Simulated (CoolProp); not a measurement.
A single-stage vapour-compression cycle with the fluid: evaporating at 309.15 K (dew point), condensing at 336.15 K (bubble point), superheat 10 K, subcooling 5 K, compressor efficiency 0.9, no pressure losses. The same conditions are run with several fluids, on thermodynamics alone (safety and materials aside).

Computed with CoolProp (reference Helmholtz-energy equation of state of each fluid (R245fa: Akasaka 2015; R236EA: Rui 2013; CF3OCH3 (HFE-143m): Akasaka 2012; tetrahydrofuran: Fiedler 2023; cis-2-butene: Lemmon 2005; vinyl chloride: Thol 2022)).

```csv
fluid,cooling COP,pressure ratio,discharge temperature (K),refrigerating effect (kJ/kg),volumetric capacity (kJ/m³)
R245fa,…,2.30,342.9,164,1940
R236EA,9.36,2.20,340.5,130,2420
CF3OCH3 (HFE-143m),…,1.96,347.0,145,5120
tetrahydrofuran,9.84,2.68,354.5,410,387
cis-2-butene,9.55,…,…,…,2370
vinyl chloride,9.42,1.97,…,287,4000
```

Q: Fill in the missing entries.

A: 
- R245fa, cooling COP: 9.52
- CF3OCH3 (HFE-143m), cooling COP: 8.90
- cis-2-butene, pressure ratio: 2.08
- cis-2-butene, discharge temperature (K): 347.7
- cis-2-butene, refrigerating effect (kJ/kg): 345
- vinyl chloride, discharge temperature (K): 358.9
